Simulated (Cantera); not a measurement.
A Cantera script and what it prints.

```python
import numpy as np
import cantera as ct

gas_names = """
    C CCL CCL2 CCL3 CCL4 CH CHCL CHCL3 CH2 CH2CL2 CH3 CH3CL CH4 C2 C2CL2 C2CL4 C2CL6 C2H C2HCL
    C2H2,acetylene C2H2,vinylidene C2H3,vinyl C2H4 C2H5 C2H6 C3 C3H3,propargyl C3H4,allene C3H4,propyne
    C3H4,cyclo- C3H5,allyl C3H6,propylene C3H6,cyclo- C3H7,n-propyl C3H7,i-propyl C3H8 C4 C4H2
    C4H4,1,3-cyclo- C4H6,butadiene C4H6,2-butyne C4H6,cyclo- C4H8,1-butene C4H8,cis2-buten
    C4H8,tr2-butene C4H8,isobutene C4H8,cyclo- C4H9,n-butyl C4H9,i-butyl C4H9,s-butyl C4H9,t-butyl
    C4H10,isobutane C4H10,n-butane C5 C5H6,1,3cyclo- C5H8,cyclo- C5H10,1-pentene C5H10,cyclo-
    C5H11,pentyl C5H11,t-pentyl C5H12,n-pentane C5H12,i-pentane CH3C(CH3)2CH3 C6H2 C6H5,phenyl C6H6
    C6H10,cyclo- C6H12,1-hexene C6H12,cyclo- C6H13,n-hexyl C7H7,benzyl C7H8 C7H14,1-heptene
    C7H15,n-heptyl C7H16,n-heptane C8H8,styrene C8H10,ethylbenz C8H16,1-octene C8H17,n-octyl
    C8H18,isooctane C8H18,n-octane C9H19,n-nonyl C10H8,naphthale C10H21,n-decyl C12H9,o-bipheny
    C12H10,bipheny CL CL2 H HCL H2
""".split()
cond_names = """
    C(gr) C6H6(L) C7H8(L) C8H18(L),n-octa
""".split()


def load(file, names, dense=False):
    # The tables refer to 1 bar. Condensed volumes are neglected.
    table = {s.name: s for s in ct.Species.list_from_file(file)}
    out = []
    for n in names:
        d = dict(table[n].input_data)
        d["thermo"] = dict(d["thermo"], **{"reference-pressure": 1e5})
        if dense:
            d["equation-of-state"] = {"model": "constant-volume", "density": "1e6 g/cm^3"}
        out.append(ct.Species.from_dict(d))
    return out


gas = ct.Solution(thermo="ideal-gas", species=load("nasa_gas.yaml", gas_names))
cond = {s.name: ct.Solution(thermo="fixed-stoichiometry", species=[s], name=s.name)
        for s in load("nasa_condensed.yaml", cond_names, dense=True)}
atoms = {
    'CH3Cl': {'C': 1, 'H': 3, 'CL': 1},
    'CH4': {'C': 1, 'H': 4},
    'H2': {'H': 2},
}
top_T = {'C(gr)': 4500}  # K; cautious upper limits of use, not melting points


def equilibrate(T, P, feed):
    n = {}
    for name, mol in feed.items():
        for a, k in atoms[name].items():
            n[a] = n.get(a, 0.0) + k * mol
    gas.TPX = T, P, n
    mass = sum(n.values()) * gas.mean_molecular_weight
    gas.equilibrate("TP")
    valid = [c for c in cond.values() if c.min_temp <= T <= top_T.get(c.name, c.max_temp)]
    mix = ct.Mixture([(gas, mass / gas.mean_molecular_weight)] + [(c, 0.0) for c in valid])
    mix.T, mix.P = T, P
    mix.equilibrate("TP", solver="vcs", rtol=1e-11, max_steps=5000)
    return mix


results = []
feed = {'CH3Cl': 1, 'CH4': 0.091, 'H2': 0.27}  # mol
P = 133.322  # Pa
for T in [700, 900, 1100, 1300, 1500, 1700, 1900]:
    mix = equilibrate(T, P, feed)
    results.append((T, P, feed, dict(zip(mix.species_names, mix.species_moles))))

top = {s: max(r[3][s] / sum(r[3][g] for g in gas_names) for r in results) for s in gas_names}
cols = sorted((s for s in top if top[s] > 1e-05), key=lambda s: -top[s])[:9]
seen = [c for c in cond_names if any(r[3].get(c, 0) > 1e-12 for r in results)]
print("log10 of partial pressures in bar; condensed amounts in mol")
print(f"{'T/K':>10s}" + "".join(f"{s[:9]:>10s}" for s in cols + seen))
for T, P, feed, n in results:
    ng = sum(n[g] for g in gas_names)
    print(f"{T:10.4g}" + "".join(f"{np.log10(max(n[s] / ng * P / 1e5, 1e-99)):10.3f}" for s in cols)
          + "".join(f"{n.get(c, 0):10.4g}" for c in seen))
```

Result:

```
log10 of partial pressures in bar; condensed amounts in mol
       T/K        H2       HCL         H        CL       CH4 C2H2,acet     C(gr)
       700    -3.107    -3.263   -15.151   -15.257    -5.284   -17.107     1.081
       900    -3.103    -3.265   -11.484   -11.656    -6.711   -13.353     1.091
      1100    -3.103    -3.265    -9.139    -9.349    -7.650   -10.978     1.091
      1300    -3.103    -3.265    -7.507    -7.743    -8.310    -9.342     1.091
      1500    -3.103    -3.265    -6.306    -6.562    -8.796    -8.147     1.091
      1700    -3.104    -3.267    -5.384    -5.656    -9.169    -7.239     1.091
      1900    -3.111    -3.279    -4.656    -4.946    -9.473    -6.529      1.09
```

Equilibrium computed with Cantera from the NASA thermochemical tables; the gas is ideal and each condensed phase is pure.
